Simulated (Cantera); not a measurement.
Adiabatic ignition

An adiabatic, constant-volume homogeneous reactor starts with C₂H₄ : O₂ : N₂ = 1 : 3.7 : 13.9 (molar parts), at 1725 K and 650000 Pa.

Cantera simulation using GRI-Mech 3.0 (53 species, 325 reactions); the numbers are that mechanism's predictions, not measurements. GRI-Mech 3.0 was tuned for natural gas; its chemistry of ethylene as a main component is partial and can be far from experiment. Above 3000 K some thermodynamic fits are extrapolated.

```json
[
 {"t (s)": "2.00e-6", "T (K)": "1744", "P (bar)": "6.59", "x C₂H₄": "0.0486", "x O₂": "0.193", "x H₂O₂": "3.53e-5", "x O": "0.000273", "x CH₂": "8.31e-6", "x CO": "0.00234", "x C₂H₂": "0.000519"},
 {"t (s)": "7.63e-6", "T (K)": "3150", "P (bar)": "12.4", "x C₂H₄": "<1e-12", "x O₂": "0.0505", "x H₂O₂": "1.28e-6", "x O": "0.0133", "x CH₂": "<1e-12", "x CO": "0.0459", "x C₂H₂": "<1e-12"},
 {"t (s)": "2.91e-5", "T (K)": "3159", "P (bar)": "12.4", "x C₂H₄": "<1e-12", "x O₂": "0.0457", "x H₂O₂": "1.31e-6", "x O": "0.0116", "x CH₂": "<1e-12", "x CO": "0.0447", "x C₂H₂": "<1e-12"},
 {"t (s)": "0.000111", "T (K)": "3145", "P (bar)": "12.4", "x C₂H₄": "<1e-12", "x O₂": "0.0415", "x H₂O₂": "1.23e-6", "x O": "0.0106", "x CH₂": "<1e-12", "x CO": "0.0448", "x C₂H₂": "<1e-12"},
 {"t (s)": "0.000424", "T (K)": "3144", "P (bar)": "12.4", "x C₂H₄": "<1e-12", "x O₂": "0.0412", "x H₂O₂": "1.22e-6", "x O": "0.0105", "x CH₂": "<1e-12", "x CO": "0.0448", "x C₂H₂": "<1e-12"},
 {"t (s)": "0.00162", "T (K)": "3144", "P (bar)": "12.4", "x C₂H₄": "<1e-12", "x O₂": "0.0412", "x H₂O₂": "1.22e-6", "x O": "0.0105", "x CH₂": "<1e-12", "x CO": "0.0448", "x C₂H₂": "<1e-12"},
 {"t (s)": "0.00618", "T (K)": "3144", "P (bar)": "12.4", "x C₂H₄": "<1e-12", "x O₂": "0.0412", "x H₂O₂": "1.22e-6", "x O": "0.0105", "x CH₂": "<1e-12", "x CO": "0.0448", "x C₂H₂": "<1e-12"},
 {"t (s)": "0.0236", "T (K)": "3144", "P (bar)": "12.4", "x C₂H₄": "<1e-12", "x O₂": "0.0412", "x H₂O₂": "1.22e-6", "x O": "0.0105", "x CH₂": "<1e-12", "x CO": "0.0448", "x C₂H₂": "<1e-12"},
 {"t (s)": "0.0900", "T (K)": "3144", "P (bar)": "12.4", "x C₂H₄": "<1e-12", "x O₂": "0.0412", "x H₂O₂": "1.22e-6", "x O": "0.0105", "x CH₂": "<1e-12", "x CO": "0.0448", "x C₂H₂": "<1e-12"},
 {"t (s)": "0.343", "T (K)": "3144", "P (bar)": "12.4", "x C₂H₄": "<1e-12", "x O₂": "0.0412", "x H₂O₂": "1.22e-6", "x O": "0.0105", "x CH₂": "<1e-12", "x CO": "0.0448", "x C₂H₂": "<1e-12"},
 {"t (s)": "1.31", "T (K)": "3144", "P (bar)": "12.4", "x C₂H₄": "<1e-12", "x O₂": "0.0412", "x H₂O₂": "1.22e-6", "x O": "0.0105", "x CH₂": "<1e-12", "x CO": "0.0448", "x C₂H₂": "<1e-12"},
 {"t (s)": "5.00", "T (K)": "3144", "P (bar)": "12.4", "x C₂H₄": "<1e-12", "x O₂": "0.0412", "x H₂O₂": "1.22e-6", "x O": "0.0105", "x CH₂": "<1e-12", "x CO": "0.0448", "x C₂H₂": "<1e-12"}
]
```
x: mole fraction; the columns are a selection and need not sum to one.

| Item | Result |
|---|---|
| time of steepest temperature rise | 2.81 µs |
| temperature at 5.00 s | 3144 K |
| equilibrium temperature | 3144 K |
| x(C₂H₄) at 5.00 s | <1e-12 (gas-phase equilibrium <1e-12) |
| x(O₂) at 5.00 s | 0.0412 (gas-phase equilibrium 0.0412) |
| x(H₂O₂) at 5.00 s | 1.22e-6 (gas-phase equilibrium 1.22e-6) |
